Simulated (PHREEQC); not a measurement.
PHREEQC input (ion-association model, wateq4f.dat):

```
SOLUTION 1
  temp 20
  units mol/kgw
  pH 7 charge
  Cl 0.42
  Ni 0.21
  N(5) 0.39052
  Al 0.13
  Li 0.00052
END
```

Output (species under 1e-08 mol/kgw left out):

```
Initial solution 1.

-----------------------------Solution composition------------------------------

	Elements           Molality       Moles

	Al                1.300e-01   1.300e-01
	Cl                4.200e-01   4.200e-01
	Li                5.200e-04   5.200e-04
	N(5)              3.905e-01   3.905e-01
	Ni                2.100e-01   2.100e-01

----------------------------Description of solution----------------------------

                                       pH  =   3.298      Charge balance
                                       pe  =   4.000
                        Activity of water  =   0.982
                 Ionic strength (mol/kgw)  =   1.263e+00
                       Mass of water (kg)  =   1.000e+00
                 Total alkalinity (eq/kg)  =   4.487e-12
                       Temperature (°C)  =  20.00
                  Electrical balance (eq)  =   1.392e-10
 Percent error, 100*(Cat-|An|)/(Cat+|An|)  =   0.00
                               Iterations  =  12
                                  Total H  = 1.110138e+02
                                  Total O  = 5.667846e+01

----------------------------Distribution of species----------------------------

                                               Log       Log       Log    mole V
   Species          Molality    Activity  Molality  Activity     Gamma  cm³/mol

   H+              6.816e-04   5.033e-04    -3.166    -3.298    -0.132      0.00
   H2O             5.551e+01   9.818e-01     1.744    -0.008     0.000     18.05
Al            1.300e-01
   Al+3            1.293e-01   8.433e-03    -0.888    -2.074    -1.186     (0)
   AlOH+2          6.781e-04   1.176e-04    -3.169    -3.929    -0.761     (0)
   Al(OH)2+        1.778e-06   1.147e-06    -5.750    -5.940    -0.190     (0)
Cl            4.200e-01
   Cl-             3.372e-01   1.989e-01    -0.472    -0.701    -0.229     (0)
   NiCl+           4.342e-02   3.645e-02    -1.362    -1.438    -0.076     (0)
   NiCl2           1.968e-02   2.632e-02    -1.706    -1.580     0.126     (0)
Li            5.200e-04
   Li+             5.200e-04   3.459e-04    -3.284    -3.461    -0.177     (0)
N(5)          3.905e-01
   NO3-            3.905e-01   2.097e-01    -0.408    -0.678    -0.270     (0)
Ni            2.100e-01
   Ni+2            1.469e-01   7.298e-02    -0.833    -1.137    -0.304     (0)
   NiCl+           4.342e-02   3.645e-02    -1.362    -1.438    -0.076     (0)
   NiCl2           1.968e-02   2.632e-02    -1.706    -1.580     0.126     (0)
   NiOH+           1.637e-08   1.374e-08    -7.786    -7.862    -0.076     (0)

------------------------------Saturation indices-------------------------------

  Phase               SI** log IAP   log K(293 K,   1 atm)

  Al(OH)3(a)       -3.33      7.80   11.13  Al(OH)3
  Boehmite         -1.13      7.80    8.94  AlOOH
  Bunsenite        -7.30      5.45   12.75  NiO
  Diaspore          0.62      7.80    7.19  AlOOH
  Gibbsite         -0.60      7.80    8.40  Al(OH)3
  H2(g)           -14.60    -17.72   -3.13  H2
  H2O(g)           -1.65     -0.01    1.64  H2O
  Ni(OH)2          -4.98      5.44   10.42  Ni(OH)2
  O2(g)           -55.73    -58.59   -2.85  O2

**For a gas, SI = log10(fugacity). Fugacity = pressure * phi / 1 atm.
  For ideal gases, phi = 1.
```

Precipitation was switched off in this run. The ionic strength is past about 0.7 mol/kgw, beyond the range of this activity model, so the values are rough. Rows of some solids may be left out of the saturation table. The pe isn't typed and stays at its default of 4, so the indices of metals, sulfur and redox gases mean little.
